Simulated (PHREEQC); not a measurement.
NH3 is added in steps, without added water, to 1 kg of water holding 72 mmol/kgw MgBr2, at 20 °C. O2 is buffered at 0.21 atm. CO2 from the air is kept out. Only these solids could form: Brucite.

Base run: PHREEQC, ion-association model, wateq4f.dat. Each further column changes one thing. The table gives Brucite (mol).

```
NH3 added (mol)    base  Davies equation for every ion  all activity coefficients set to 1  metal-ligand complexes left out
---------------  ------  -----------------------------  ----------------------------------  -------------------------------
0                     0                              0                                   0                                0
0.081            0.0215                         0.0210                                   …                           0.0215
0.189            0.0436                         0.0427                                   …                           0.0436
0.27             0.0544                         0.0536                              0.0619                           0.0544
0.351            0.0611                         0.0603                              0.0667                           0.0611
0.459            0.0658                         0.0653                              0.0693                           0.0658
0.54             0.0677                         0.0673                                   …                           0.0677
```

**Question.** Fill in the missing entries.

**Answer.** 
- 0.081, all activity coefficients set to 1: 0.0261
- 0.189, all activity coefficients set to 1: 0.0517
- 0.54, all activity coefficients set to 1: 0.0702
